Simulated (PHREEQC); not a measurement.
PHREEQC input (ion-association model with the Debye-Hückel limiting law, phreeqc.dat):

```
SOLUTION 1
  temp 50
  units mol/kgw
  pH 7 charge
  Na 2
  Cl 0.114
  Sr 0.057
END
```

Output (species under 1e-12 mol/kgw left out):

```
Initial solution 1.

-----------------------------Solution composition------------------------------

	Elements           Molality       Moles

	Cl                1.140e-01   1.140e-01
	Na                2.000e+00   2.000e+00
	Sr                5.700e-02   5.700e-02

----------------------------Description of solution----------------------------

                                       pH  =  12.807      Charge balance
                                       pe  =   4.000
    Specific Conductance (µS/cm,  50°C)  = 415635
                        Density (g/cm³)  =   1.07217
                               Volume (L)  =   1.01573
                        Activity of water  =   0.929
                 Ionic strength (mol/kgw)  =   2.171e+00
                       Mass of water (kg)  =   1.000e+00
                 Total alkalinity (eq/kg)  =   2.000e+00
                       Temperature (°C)  =  50.00
                  Electrical balance (eq)  =  -4.741e-13
 Percent error, 100*(Cat-|An|)/(Cat+|An|)  =  -0.00
                               Iterations  =  11
                                  Total H  = 1.130124e+02
                                  Total O  = 5.750622e+01

----------------------------Distribution of species----------------------------

                                               Log       Log       Log    mole V
   Species          Molality    Activity  Molality  Activity     Gamma  cm³/mol

   OH-             2.000e+00   3.261e-01     0.301    -0.487    -0.788      0.29
   H2O             5.551e+01   9.291e-01     1.744    -0.032     0.000     18.23
Cl            1.140e-01
   Cl-             1.140e-01   1.859e-02    -0.943    -1.731    -0.788     19.70
Na            2.000e+00
   Na+             2.000e+00   3.261e-01     0.301    -0.487    -0.788      0.84
   NaOH            1.064e-11   1.064e-11   -10.973   -10.973     0.000     (0)
O(0)          1.068e-11
   O2              5.342e-12   5.342e-12   -11.272   -11.272     0.000     31.92
Sr            5.700e-02
   Sr+2            5.692e-02   4.025e-05    -1.245    -4.395    -3.151    -15.69
   SrOH+           7.542e-05   1.230e-05    -4.123    -4.910    -0.788     (0)

------------------------------Saturation indices-------------------------------

  Phase               SI** log IAP   log K(323 K,   1 atm)

  H2(g)           -33.73    -36.86   -3.14  H2
  H2O(g)           -0.95     -0.03    0.92  H2O
  Halite           -3.81     -2.22    1.59  NaCl
  O2(g)            -8.24    -11.27   -3.03  O2

**For a gas, SI = log10(fugacity). Fugacity = pressure * phi / 1 atm.
  For ideal gases, phi = 1.
```

This is a speciation only: nothing precipitates in the calculation. Caution: at this ionic strength the ion-association model is outside its range; a Pitzer model would be the better tool where its parameters exist. Away from 25 °C the constants follow the database's enthalpies or fits; those with neither stay at their 25 °C values. Rows of some solids may be left out of the saturation table. The pe isn't typed and stays at its default of 4, so the indices of metals, sulfur and redox gases mean little. Solids whose constants lack an enthalpy keep their 25 °C log K in the table.
